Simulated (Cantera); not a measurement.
Input: 1 mol CH₃F, 0.64 mol H₂, at 925 °C and 0.130 bar.

Cantera equilibrium calculation (NASA polynomials, part measured and part estimated; ideal gas, pure solids and liquids). Equilibrium is a limit: real reactors are often held back by kinetics, nucleation or transport.

```
species             before    after
----------------  --------  -------
HF                   0.379    0.927
CF₄                  <1e-9   0.0732
H₂                   0.620  1.23e-8
CH₄               0.000801    <1e-9
C(graphite), mol     0.998    0.820
```
Gas species are given as mole fractions.

Q: Name the change that produced these shifts.
(A) temperature from 925 °C to 527 °C
(B) CH₃F replaced by CHF₃
(C) temperature from 925 °C to 2325 °C
(D) CH₃F replaced by CF₄

A: B, CH₃F replaced by CHF₃. Gases not in the tables: C₂F₆ and larger saturated fluorocarbons
